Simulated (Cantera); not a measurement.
A perfectly stirred reactor is fed with C2H6 : O2 : N2 = 0.026 : 0.0094 : 1 (molar parts), equivalence ratio 9.7, at 1.28 atm; it is held at 1350 K, and followed from long to short residence time.

Computed with Cantera and GRI-Mech 3.0 (53 species, 325 reactions). GRI-Mech 3.0 stops at C3 and has no aromatics, soot or wall deposition, so with more carbon than oxygen in the feed, carbon stays in small species such as C2H2 where larger ones or solid carbon would form.

Problem. What does this change do: N2 1 to 7.8 parts?

Solution. 
```csv
quantity,before,after
x(C2H6) at τ = 4.50 s,4.58e-5,1.22e-5
x(O2) at τ = 4.50 s,0.000112,5.60e-5
x(CH3) at τ = 4.50 s,6.81e-6,3.26e-6
x(NO) at τ = 4.50 s,1.91e-10,1.38e-9
x(N2O) at τ = 4.50 s,1.92e-10,1.63e-10
x(C2H6) at τ = 16.0 ms,0.00153,0.000342
x(O2) at τ = 16.0 ms,0.00166,0.000556
x(CH3) at τ = 16.0 ms,5.89e-5,1.92e-5
x(NO) at τ = 16.0 ms,2.87e-9,1.47e-8
x(N2O) at τ = 16.0 ms,2.02e-9,9.35e-10
```

Problem. What does this change do: temperature 1350 to 1400 K?

Solution. 
```
quantity                  before     after
----------------------  --------  --------
x(C2H6) at τ = 4.50 s    4.58e-5   2.87e-5
x(O2) at τ = 4.50 s     0.000112   9.81e-5
x(CH3) at τ = 4.50 s     6.81e-6   9.45e-6
x(NO) at τ = 4.50 s     1.91e-10  2.99e-10
x(N2O) at τ = 4.50 s    1.92e-10  1.36e-10
x(C2H6) at τ = 16.0 ms   0.00153  0.000985
x(O2) at τ = 16.0 ms     0.00166   0.00152
x(CH3) at τ = 16.0 ms    5.89e-5   7.29e-5
x(NO) at τ = 16.0 ms     2.87e-9   5.31e-9
x(N2O) at τ = 16.0 ms    2.02e-9   1.70e-9
```

Problem. What does this change do: temperature 1350 to 975 K?

Solution. 
| quantity | before | after |
|---|---|---|
| x(C2H6) at τ = 4.50 s | 4.58e-5 | 0.00458 |
| x(O2) at τ = 4.50 s | 0.000112 | 0.000256 |
| x(CH3) at τ = 4.50 s | 6.81e-6 | 6.43e-7 |
| x(NO) at τ = 4.50 s | 1.91e-10 | <1e-12 |
| x(N2O) at τ = 4.50 s | 1.92e-10 | 1.45e-9 |
| x(C2H6) at τ = 16.0 ms | 0.00153 | 0.0251 |
| x(O2) at τ = 16.0 ms | 0.00166 | 0.00908 |
| x(CH3) at τ = 16.0 ms | 5.89e-5 | 8.30e-9 |
| x(NO) at τ = 16.0 ms | 2.87e-9 | <1e-12 |
| x(N2O) at τ = 16.0 ms | 2.02e-9 | <1e-12 |
